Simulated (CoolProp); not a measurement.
A single-stage vapour-compression cycle with the fluid: evaporating at 265.15 K (dew point), condensing at 327.15 K (bubble point), superheat 10 K, subcooling 0 K, compressor efficiency 0.7, no pressure losses. The same conditions are run with several fluids, on thermodynamics alone (safety and materials aside).

Values from CoolProp's reference Helmholtz-energy equation of state of each fluid (1-butene: Lemmon 2005; isobutene: Lemmon 2005; R141b: Lemmon 2006; sulfur dioxide: Gao 2016; R1234ze(E): Thol 2016; isobutane: Bücker 2006).

```json
[
 {"fluid": "1-butene", "cooling COP": "2.28", "pressure ratio": "6.94", "discharge temperature (K)": "356.9", "refrigerating effect (kJ/kg)": "265", "volumetric capacity (kJ/m³)": "639"},
 {"fluid": "isobutene", "cooling COP": "[?]", "pressure ratio": "6.93", "discharge temperature (K)": "353.7", "refrigerating effect (kJ/kg)": "261", "volumetric capacity (kJ/m³)": "646"},
 {"fluid": "R141b", "cooling COP": "2.43", "pressure ratio": "10.7", "discharge temperature (K)": "370.6", "refrigerating effect (kJ/kg)": "[?]", "volumetric capacity (kJ/m³)": "[?]"},
 {"fluid": "sulfur dioxide", "cooling COP": "[?]", "pressure ratio": "8.48", "discharge temperature (K)": "478.7", "refrigerating effect (kJ/kg)": "308", "volumetric capacity (kJ/m³)": "[?]"},
 {"fluid": "R1234ze(E)", "cooling COP": "2.06", "pressure ratio": "6.91", "discharge temperature (K)": "[?]", "refrigerating effect (kJ/kg)": "112", "volumetric capacity (kJ/m³)": "936"},
 {"fluid": "isobutane", "cooling COP": "2.17", "pressure ratio": "6.45", "discharge temperature (K)": "345.7", "refrigerating effect (kJ/kg)": "227", "volumetric capacity (kJ/m³)": "703"}
]
```

### Question
Fill in the missing entries.

### Answer

- isobutene, cooling COP: 2.26
- R141b, refrigerating effect (kJ/kg): 177
- R141b, volumetric capacity (kJ/m³): 176
- sulfur dioxide, cooling COP: 2.32
- sulfur dioxide, volumetric capacity (kJ/m³): 979
- R1234ze(E), discharge temperature (K): 348.7
